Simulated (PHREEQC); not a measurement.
Predominance of As at 25 °C: total As 0.0002 mol/kgw, F 0.0097, in an inert sodium salt; pH is set by adding NaOH or an inert acid, and the ionic strength runs from 0.031 to 0.17 mol/kgw over the map. No CO2 enters from the air. The second axis is pe, inside the stability field of water, with full redox equilibrium. The run lets Arsenolite, As_native precipitate or redissolve, and no other solid.  Each point names the form that holds most of the As.

Model: ion-association model, wateq4f.dat, run in PHREEQC.

Task: At pe = -4, how does the predominant form change with pH (grid from 5 to 13, step 1)?

Result: As_native (solid) at pH 5 to 6; H3AsO3 (aq) at pH 7 to 9; HAsO4-2 at pH 10 to 11; AsO4-3 at pH 12 to 13.

Task: At pe = 3.5, how does the predominant form change with pH (grid from 1 to 13, step 1)?

Result: H3AsO3 (aq) at pH 1 to 4; H2AsO4- at pH 5 to 6; HAsO4-2 at pH 7 to 11; AsO4-3 at pH 12 to 13.

Phases and species missing from the database can't appear, and slow reactions may keep a real system off this map.
